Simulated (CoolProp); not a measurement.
A single-stage vapour-compression cycle with the fluid: evaporating at 315.15 K (dew point), condensing at 347.15 K (bubble point), superheat 10 K, subcooling 8 K, compressor efficiency 0.7, no pressure losses. The same conditions are run with several fluids, on thermodynamics alone (safety and materials aside).

Computed with CoolProp (reference Helmholtz-energy equation of state of each fluid (CF3OCH3 (HFE-143m): Akasaka 2012; n-heptane: Span 2003; R152A: Outcalt 1996; the fluoroketone C6F12O (FK-5-1-12): McLinden 2015; vinyl chloride: Thol 2022; cyclopropane: Polt 1992)). The equations of Platzer and Polt are older, rougher fits.

Problem. Rank CF3OCH3 (HFE-143m), n-heptane, R152A, the fluoroketone C6F12O (FK-5-1-12), vinyl chloride, cyclopropane by cooling COP, highest first.

Solution. n-heptane (6.53), vinyl chloride (6.26), the fluoroketone C6F12O (FK-5-1-12) (6.12), cyclopropane (6.04), R152A (5.96), CF3OCH3 (HFE-143m) (5.83)

```
fluid                                pressure ratio  discharge temperature (K)  refrigerating effect (kJ/kg)  volumetric capacity (kJ/m³)
-----------------------------------  --------------  -------------------------  ----------------------------  ---------------------------
CF3OCH3 (HFE-143m)                             2.13                      361.9                           135                         5620
n-heptane                                      3.46                      352.7                           315                          159
R152A                                          2.15                      370.9                           224                         6280
the fluoroketone C6F12O (FK-5-1-12)            2.84                      347.1                          71.9                          695
vinyl chloride                                 2.15                      379.4                           278                         4510
cyclopropane                                   2.01                      370.9                           334                         6850
```

The compression ends wet for: the fluoroketone C6F12O (FK-5-1-12).
